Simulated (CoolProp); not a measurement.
The fluid at 298.15 K and 1.33 MPa expands adiabatically to 0.13 MPa with isentropic efficiency 0.7. The same conditions are run with several fluids, on thermodynamics alone (safety and materials aside).

Model: reference Helmholtz-energy equation of state of each fluid (CH2F2 (R32): Tillner-Roth 1997; CH3F (R41): Lemmon 2006; R13: Platzer 1990; nitrogen: Span 2000; CHF3 (R23): Penoncello 2003), in CoolProp. The equations of Platzer and Polt are older, rougher fits.

```
fluid        work (kJ/kg)  final temperature (K)                       final phase  final density (kg/m³)
-----------  ------------  ---------------------  --------------------------------  ---------------------
CH2F2 (R32)          55.3                  226.5  two-phase, vapour fraction 0.932                   4.05
CH3F (R41)           84.0                  199.4                               gas                      …
R13                  30.1                      …                               gas                   7.21
nitrogen                …                      …                               gas                   2.25
CHF3 (R23)           43.2                      …                               gas                   5.17
```

### Question
Some entries are withheld; supply them.

### Answer

- CH3F (R41), final density (kg/m³): 2.81
- R13, final temperature (K): 232.8
- nitrogen, work (kJ/kg): 104
- nitrogen, final temperature (K): 195.5
- CHF3 (R23), final temperature (K): 218.3
